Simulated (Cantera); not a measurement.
A perfectly stirred reactor is fed with C₂H₄ : O₂ : N₂ = 0.0045 : 0.0055 : 1 (molar parts), at 2.80 bar; it is held at 1475 K, and followed from long to short residence time.

Cantera simulation using GRI-Mech 3.0 (53 species, 325 reactions); the numbers are that mechanism's predictions, not measurements. GRI-Mech 3.0 was tuned for natural gas; its chemistry of ethylene as a main component is partial and can be far from experiment.

**Question.** What does this change do: 0.033 parts H2O added?

**Answer.** 
```json
[
 {"quantity": "x(C₂H₄) at τ = 1.20 s", "before": "4.26e-5", "after": "3.76e-5"},
 {"quantity": "x(O₂) at τ = 1.20 s", "before": "0.000111", "after": "0.000112"},
 {"quantity": "x(NO₂) at τ = 1.20 s", "before": "1.28e-11", "after": "5.27e-12"},
 {"quantity": "x(CH₂CO) at τ = 1.20 s", "before": "4.84e-6", "after": "5.84e-6"},
 {"quantity": "x(CH₄) at τ = 1.20 s", "before": "0.000325", "after": "0.000514"},
 {"quantity": "x(C₂H₄) at τ = 11.0 ms", "before": "0.000292", "after": "0.000268"},
 {"quantity": "x(O₂) at τ = 11.0 ms", "before": "0.000684", "after": "0.000816"},
 {"quantity": "x(NO₂) at τ = 11.0 ms", "before": "2.20e-10", "after": "8.65e-11"},
 {"quantity": "x(CH₂CO) at τ = 11.0 ms", "before": "1.88e-5", "after": "2.60e-5"},
 {"quantity": "x(CH₄) at τ = 11.0 ms", "before": "0.000195", "after": "0.000246"}
]
```
